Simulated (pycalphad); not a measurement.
Computed with pycalphad from the COST 507 light-alloy database (1999), at 1 atm. The data set is of 1999 and partly superseded. Phase fractions are per mole of atoms.

Give the equilibrium state of B-37.6N (at.%) at 2800 K.


```
T = 2800.00 K, P = 101325 Pa, N = 1 mol of atoms
G = -189421 J/mol, H = 88969 J/mol, S = 99.43 J/(mol K)  (SER reference)
chemical potentials (J/mol): B -106362, N -327264
phase             fraction       x(B)       x(N)
LIQUID              0.6239     0.9999   0.000102
GAS                 0.3761   0.000341     0.9997
```

Give the equilibrium state of B-37.6N (at.%) at 1700 K.


```
T = 1700.00 K, P = 101325 Pa, N = 1 mol of atoms
G = -131166 J/mol, H = -64971 J/mol, S = 38.94 J/(mol K)  (SER reference)
chemical potentials (J/mol): B -40313, N -281943
phase             fraction       x(B)       x(N)
BN_HP4              0.7520     0.5000     0.5000
BETA_RHOMBO_B       0.2480     1.0000       none
```

Database names, with the compositions (at.%) that they take in these runs: BN_HP4: B 50 N 50. BETA_RHOMBO_B is β-boron. An entry "none" or "no" means that the model of the phase leaves that element out.
